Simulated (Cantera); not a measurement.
**Dilute partial oxidation**

A perfectly stirred reactor is fed with 1.17 % C2H4, 1.46 % O2, 97.4 % N2, at 8.00 bar; it is held at 1050 K, and followed from long to short residence time.

Model: GRI-Mech 3.0 (53 species, 325 reactions), integrated in Cantera. GRI-Mech 3.0 was tuned for natural gas; its chemistry of ethylene as a main component is partial and can be far from experiment.

```json
[
 {"τ (s)": "0.63", "x C2H4": "0.00286", "x O2": "0.000606", "x C2H2": "9.87e-5", "x CO2": "0.00365", "x CH2": "1.14e-10", "x H2O": "0.00902", "x NO2": "2.64e-12"},
 {"τ (s)": "0.38", "x C2H4": "0.00309", "x O2": "0.000766", "x C2H2": "9.49e-5", "x CO2": "0.00339", "x CH2": "1.76e-10", "x H2O": "0.00920", "x NO2": "3.27e-12"},
 {"τ (s)": "0.23", "x C2H4": "0.00331", "x O2": "0.000963", "x C2H2": "9.16e-5", "x CO2": "0.00312", "x CH2": "2.72e-10", "x H2O": "0.00933", "x NO2": "4.15e-12"},
 {"τ (s)": "0.14", "x C2H4": "0.00354", "x O2": "0.00120", "x C2H2": "8.88e-5", "x CO2": "0.00286", "x CH2": "4.21e-10", "x H2O": "0.00941", "x NO2": "5.41e-12"},
 {"τ (s)": "0.085", "x C2H4": "0.00377", "x O2": "0.00150", "x C2H2": "8.64e-5", "x CO2": "0.00259", "x CH2": "6.55e-10", "x H2O": "0.00943", "x NO2": "7.21e-12"},
 {"τ (s)": "0.051", "x C2H4": "0.00403", "x O2": "0.00186", "x C2H2": "8.45e-5", "x CO2": "0.00232", "x CH2": "1.03e-9", "x H2O": "0.00937", "x NO2": "9.76e-12"},
 {"τ (s)": "0.031", "x C2H4": "0.00431", "x O2": "0.00230", "x C2H2": "8.30e-5", "x CO2": "0.00205", "x CH2": "1.57e-9", "x H2O": "0.00923", "x NO2": "1.30e-11"},
 {"τ (s)": "0.019", "x C2H4": "0.00462", "x O2": "0.00281", "x C2H2": "8.18e-5", "x CO2": "0.00179", "x CH2": "2.35e-9", "x H2O": "0.00900", "x NO2": "1.70e-11"},
 {"τ (s)": "0.011", "x C2H4": "0.00502", "x O2": "0.00352", "x C2H2": "8.05e-5", "x CO2": "0.00150", "x CH2": "3.58e-9", "x H2O": "0.00860", "x NO2": "2.21e-11"},
 {"τ (s)": "0.0069", "x C2H4": "0.00545", "x O2": "0.00426", "x C2H2": "7.90e-5", "x CO2": "0.00125", "x CH2": "4.91e-9", "x H2O": "0.00811", "x NO2": "2.62e-11"},
 {"τ (s)": "0.0042", "x C2H4": "0.00600", "x O2": "0.00525", "x C2H2": "7.64e-5", "x CO2": "0.000978", "x CH2": "6.45e-9", "x H2O": "0.00738", "x NO2": "2.92e-11"}
]
```
x: mole fraction; the columns are a selection and need not sum to one.
